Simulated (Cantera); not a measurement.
Input (Python, Cantera) and output of one run.

```python
import numpy as np
import cantera as ct

gas_names = """
    NH3 NF3 HF N F2 H2 F H
""".split()
cond_names = """

""".split()


# ... load() reads the species with a 1 bar reference pressure and builds the phases ...
species = {s.name: s for s in load("nasa_gas.yaml", gas_names) + load("nasa_condensed.yaml", cond_names)}
# Each term lists the table entries of one substance; the one whose range holds T is used.
reactions = {
    'NH3(g) + NF3(g) = 3 HF(g) + 2 N(g)':
        [(-1, ['NH3']), (-1, ['NF3']), (3, ['HF']), (2, ['N'])],
    '2 NH3(g) + 3 F2(g) = 2 NF3(g) + 3 H2(g)':
        [(-2, ['NH3']), (-3, ['F2']), (2, ['NF3']), (3, ['H2'])],
    'N(g) + 3 F(g) = NF3(g)':
        [(-1, ['N']), (-3, ['F']), (1, ['NF3'])],
    'N(g) + 3 H(g) = NH3(g)':
        [(-1, ['N']), (-3, ['H']), (1, ['NH3'])],
}


def pick(names, T):
    return next(species[n] for n in names if species[n].thermo.min_temp <= T <= species[n].thermo.max_temp)


results = []
for label, terms in reactions.items():
    print(label)
    print("     T/K   dH/kJ  dS/(J/K)   dG/kJ   log10 K")
    for T in [300, 2723, 2773, 2823, 2873, 2923]:
        used = [(nu, pick(names, T)) for nu, names in terms]
        dH = sum(nu * s.thermo.h(T) for nu, s in used) / 1e6
        dS = sum(nu * s.thermo.s(T) for nu, s in used) / 1e3
        dG = dH - T * dS / 1e3
        logK = -dG * 1e6 / (ct.gas_constant * T * np.log(10))
        results.append((label, T, dH, dS, dG, logK, [s.name for _, s in used]))
        print(f"{T:8g} {dH:8.1f} {dS:8.1f} {dG:8.1f} {logK:8.2f}")
```

Result:

```
NH3(g) + NF3(g) = 3 HF(g) + 2 N(g)
     T/K   dH/kJ  dS/(J/K)   dG/kJ   log10 K
     300    305.4    374.6    193.0   -33.61
    2723    291.3    382.0   -749.0    14.37
    2773    290.5    381.7   -768.1    14.47
    2823    289.6    381.4   -787.2    14.57
    2873    288.8    381.1   -806.2    14.66
    2923    287.9    380.9   -825.3    14.75
2 NH3(g) + 3 F2(g) = 2 NF3(g) + 3 H2(g)
     T/K   dH/kJ  dS/(J/K)   dG/kJ   log10 K
     300   -171.5    -80.1   -147.4    25.67
    2723   -118.9    -21.0    -61.8     1.18
    2773   -118.1    -20.7    -60.7     1.14
    2823   -117.3    -20.4    -59.7     1.10
    2873   -116.5    -20.1    -58.7     1.07
    2923   -115.7    -19.9    -57.7     1.03
N(g) + 3 F(g) = NF3(g)
     T/K   dH/kJ  dS/(J/K)   dG/kJ   log10 K
     300   -842.6   -369.0   -731.9   127.44
    2723   -850.3   -389.5    210.3    -4.03
    2773   -850.1   -389.4    229.8    -4.33
    2823   -849.8   -389.3    249.2    -4.61
    2873   -849.6   -389.2    268.7    -4.89
    2923   -849.3   -389.1    288.2    -5.15
N(g) + 3 H(g) = NH3(g)
     T/K   dH/kJ  dS/(J/K)   dG/kJ   log10 K
     300  -1172.7   -305.0  -1081.2   188.25
    2723  -1222.1   -367.3   -222.1     4.26
    2773  -1222.4   -367.4   -203.7     3.84
    2823  -1222.6   -367.5   -185.3     3.43
    2873  -1222.9   -367.5   -166.9     3.04
    2923  -1223.1   -367.6   -148.6     2.65
```

Standard-state values (1 bar) from the NASA 1993 polynomials, evaluated with Cantera. Condensed species are held in their standard states even where they would react or evaporate.
